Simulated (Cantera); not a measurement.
A freely propagating, adiabatic, planar premixed flame of C2H4 : O2 : N2 = 1 : 4.55 : 17.1 (molar parts), unburnt at 525 K and 0.286 atm; mixture-averaged transport, grid criteria slope 0.08 and curve 0.16, no radiation.

Computed with Cantera and GRI-Mech 3.0 (53 species, 325 reactions). GRI-Mech 3.0 was tuned for natural gas; its chemistry of ethylene as a main component is partial and can be far from experiment. Burning velocities carry a grid error of a few per cent, more on coarse grids.

Question: Predict: laminar burning velocity; thermal thickness; peak x(O); peak x(H2); peak x(CH3); peak x(H).

Answer: 
```json
{
 "laminar_burning_velocity": "160 cm/s",
 "thermal_thickness": "0.954 mm",
 "peak x(O)": "0.0111",
 "peak x(H2)": "0.00922",
 "peak x(CH3)": "0.000532",
 "peak x(H)": "0.00904"
}
```
